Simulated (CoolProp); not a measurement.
The fluid at 293.15 K and 0.513 MPa (gas) is heated at constant pressure to 367.7 K. The same conditions are run with several fluids, on thermodynamics alone (safety and materials aside).

Computed with CoolProp (reference Helmholtz-energy equation of state of each fluid (R410A: Lemmon 2003; R1123: Akasaka 2020; CH3F (R41): Lemmon 2006; C2F6 (R116): Lemmon 2006)). Blends and air are pseudo-pure fits.

Q: Rank R410A, R1123, CH3F (R41), C2F6 (R116) by heat (kJ/kg), highest first.

A: CH3F (R41) (91.0), R1123 (69.3), R410A (68.3), C2F6 (R116) (62.4)

```csv
fluid,final density (kg/m³)
R410A,12.6
R1123,14.2
CH3F (R41),5.83
C2F6 (R116),23.8
```
